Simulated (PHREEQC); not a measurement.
PHREEQC input (ion-association model, phreeqc.dat):

```
SOLUTION 1
  temp 20
  units mol/kgw
  pH 7 charge
  N(5) 0.0015
  Cl 0.006
  Ca 0.003
  S(6) 0.0013
  Mn(2) 0.0013
END
```

Output:

```
Initial solution 1.

-----------------------------Solution composition------------------------------

	Elements           Molality       Moles

	Ca                3.000e-03   3.000e-03
	Cl                6.000e-03   6.000e-03
	Mn(2)             1.300e-03   1.300e-03
	N(5)              1.500e-03   1.500e-03
	S(6)              1.300e-03   1.300e-03

----------------------------Description of solution----------------------------

                                       pH  =   2.892      Charge balance
                                       pe  =   4.000
    Specific Conductance (µS/cm,  20°C)  = 1334
                        Density (g/cm³)  =   0.99873
                               Volume (L)  =   1.00190
                        Activity of water  =   1.000
                 Ionic strength (mol/kgw)  =   1.448e-02
                       Mass of water (kg)  =   1.000e+00
                 Total alkalinity (eq/kg)  =  -1.500e-03
                       Temperature (°C)  =  20.00
                  Electrical balance (eq)  =   3.166e-17
 Percent error, 100*(Cat-|An|)/(Cat+|An|)  =   0.00
                               Iterations  =   6
                                  Total H  = 1.110139e+02
                                  Total O  = 5.551592e+01

----------------------------Distribution of species----------------------------

                                               Log       Log       Log    mole V
   Species          Molality    Activity  Molality  Activity     Gamma  cm³/mol

   H+              1.422e-03   1.282e-03    -2.847    -2.892    -0.045      0.00
   OH-             6.036e-12   5.337e-12   -11.219   -11.273    -0.053     -4.23
   H2O             5.551e+01   9.998e-01     1.744    -0.000     0.000     18.05
Ca            3.000e-03
   Ca+2            2.816e-03   1.773e-03    -2.550    -2.751    -0.201    -17.95
   CaSO4           1.825e-04   1.831e-04    -3.739    -3.737     0.001      7.30
   CaHSO4+         1.625e-06   1.441e-06    -5.789    -5.841    -0.052     (0)
   CaOH+           2.586e-13   2.294e-13   -12.587   -12.639    -0.052     (0)
Cl            6.000e-03
   Cl-             5.981e-03   5.294e-03    -2.223    -2.276    -0.053     17.99
   MnCl+           1.860e-05   1.654e-05    -4.731    -4.781    -0.051     -4.38
   MnCl2           3.811e-08   3.823e-08    -7.419    -7.418     0.001     92.48
   MnCl3-          6.268e-11   5.575e-11   -10.203   -10.254    -0.051     43.65
H(0)          2.441e-17
   H2              1.221e-17   1.225e-17   -16.913   -16.912     0.001     28.61
Mn(2)         1.300e-03
   Mn+2            1.207e-03   7.671e-04    -2.918    -3.115    -0.197    -19.72
   MnSO4           7.446e-05   7.471e-05    -4.128    -4.127     0.001     24.92
   MnCl+           1.860e-05   1.654e-05    -4.731    -4.781    -0.051     -4.38
   MnCl2           3.811e-08   3.823e-08    -7.419    -7.418     0.001     92.48
   Mn(NO3)2        5.391e-09   5.409e-09    -8.268    -8.267     0.001     42.45
   MnCl3-          6.268e-11   5.575e-11   -10.203   -10.254    -0.051     43.65
   MnOH+           1.142e-11   1.015e-11   -10.942   -10.993    -0.051     (0)
   Mn(OH)3-        6.475e-30   5.760e-30   -29.189   -29.240    -0.051     (0)
N(5)          1.500e-03
   NO3-            1.500e-03   1.323e-03    -2.824    -2.878    -0.054     29.06
   Mn(NO3)2        5.391e-09   5.409e-09    -8.268    -8.267     0.001     42.45
O(0)          0.000e+00
   O2              0.000e+00   0.000e+00   -60.199   -60.197     0.001     29.98
S(6)          1.300e-03
   SO4-2           9.651e-04   6.035e-04    -3.015    -3.219    -0.204     14.12
   CaSO4           1.825e-04   1.831e-04    -3.739    -3.737     0.001      7.30
   HSO4-           7.624e-05   6.762e-05    -4.118    -4.170    -0.052     39.99
   MnSO4           7.446e-05   7.471e-05    -4.128    -4.127     0.001     24.92
   CaHSO4+         1.625e-06   1.441e-06    -5.789    -5.841    -0.052     (0)

------------------------------Saturation indices-------------------------------

  Phase               SI** log IAP   log K(293 K,   1 atm)

  Gypsum           -1.39     -5.97   -4.58  CaSO4:2H2O
  H2(g)           -13.82    -16.91   -3.09  H2
  H2O(g)           -1.63     -0.00    1.63  H2O
  Hausmannite     -40.50     21.79   62.29  Mn3O4
  Manganite       -15.78      9.56   25.34  MnOOH
  O2(g)           -57.34    -60.20   -2.85  O2
  Pyrochroite     -12.53      2.67   15.20  Mn(OH)2
  Pyrolusite      -25.74     16.45   42.19  MnO2:H2O

**For a gas, SI = log10(fugacity). Fugacity = pressure * phi / 1 atm.
  For ideal gases, phi = 1.
```

This is a speciation only: nothing precipitates in the calculation. Rows of some solids may be left out of the saturation table. The pe isn't typed and stays at its default of 4, so the indices of metals, sulfur and redox gases mean little.
